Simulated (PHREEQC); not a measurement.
PHREEQC input (ion-association model, phreeqc.dat):

```
SOLUTION 1
  temp 20
  units mol/kgw
  pH 7 charge
  Cl 0.73053
  Mg 0.055
  K 0.00053
  Na 0.62
END
```

Output (species under 1e-08 mol/kgw left out):

```
Initial solution 1.

-----------------------------Solution composition------------------------------

	Elements           Molality       Moles

	Cl                7.305e-01   7.305e-01
	K                 5.300e-04   5.300e-04
	Mg                5.500e-02   5.500e-02
	Na                6.200e-01   6.200e-01

----------------------------Description of solution----------------------------

                                       pH  =   6.663      Charge balance
                                       pe  =   4.000
    Specific Conductance (µS/cm,  20°C)  = 53409
                        Density (g/cm³)  =   1.02722
                               Volume (L)  =   1.01391
                        Activity of water  =   0.976
                 Ionic strength (mol/kgw)  =   7.855e-01
                       Mass of water (kg)  =   1.000e+00
                 Total alkalinity (eq/kg)  =  -6.099e-17
                       Temperature (°C)  =  20.00
                  Electrical balance (eq)  =   2.437e-14
 Percent error, 100*(Cat-|An|)/(Cat+|An|)  =   0.00
                               Iterations  =   4
                                  Total H  = 1.110124e+02
                                  Total O  = 5.550622e+01

----------------------------Distribution of species----------------------------

                                               Log       Log       Log    mole V
   Species          Molality    Activity  Molality  Activity     Gamma  cm³/mol

   H+              2.889e-07   2.171e-07    -6.539    -6.663    -0.124      0.00
   OH-             5.134e-08   3.078e-08    -7.290    -7.512    -0.222     -2.70
   H2O             5.551e+01   9.761e-01     1.744    -0.011     0.000     18.05
Cl            7.305e-01
   Cl-             7.305e-01   4.558e-01    -0.136    -0.341    -0.205     18.66
K             5.300e-04
   K+              5.300e-04   3.264e-04    -3.276    -3.486    -0.211      9.56
Mg            5.500e-02
   Mg+2            5.500e-02   1.611e-02    -1.260    -1.793    -0.533    -20.20
   MgOH+           2.375e-07   1.662e-07    -6.624    -6.779    -0.155     (0)
Na            6.200e-01
   Na+             6.200e-01   4.484e-01    -0.208    -0.348    -0.141     -0.67

------------------------------Saturation indices-------------------------------

  Phase               SI** log IAP   log K(293 K,   1 atm)

  H2(g)           -21.37    -24.45   -3.09  H2
  H2O(g)           -1.64     -0.01    1.63  H2O
  Halite           -2.26     -0.69    1.57  NaCl
  O2(g)           -42.28    -45.13   -2.85  O2
  Sylvite          -4.70     -3.83    0.87  KCl

**For a gas, SI = log10(fugacity). Fugacity = pressure * phi / 1 atm.
  For ideal gases, phi = 1.
```

This is a speciation only: nothing precipitates in the calculation. The ionic strength is past about 0.7 mol/kgw, beyond the range of this activity model, so the values are rough. Rows of some solids may be left out of the saturation table. The pe isn't typed and stays at its default of 4, so the indices of metals, sulfur and redox gases mean little.
